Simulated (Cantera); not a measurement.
Gas mixture: H2O : H2 : NH3 : CH4 = 0.21 : 0.12 : 0.44 : 0.48 (molar parts), at 0.280 bar, frozen composition.

Cantera's kinetic-theory transport with the Lennard-Jones parameters of GRI-Mech 3.0, ideal gas; thermal conductivity in the mixture-averaged form. Polar gases are described roughly by these parameters. The composition is frozen, though it would react at the higher temperatures.

One state of this run: ρ (kg/m³) = 0.0740; cp (J/kg/K) = 3167; μ (µPa s) = 23.4; λ (mW/m/K) = 111; Pr = 0.666; D (cm²/s) OH = 5.98; D (cm²/s) C2H2 = 3.22; D (cm²/s) CH3 = 4.15. D: mixture-averaged diffusion coefficient of that species in the mixture.

Task: Which value of T (K) does it belong to?
(A) 1000
(B) 550
(C) 1150
(D) 700

Result: D, 700
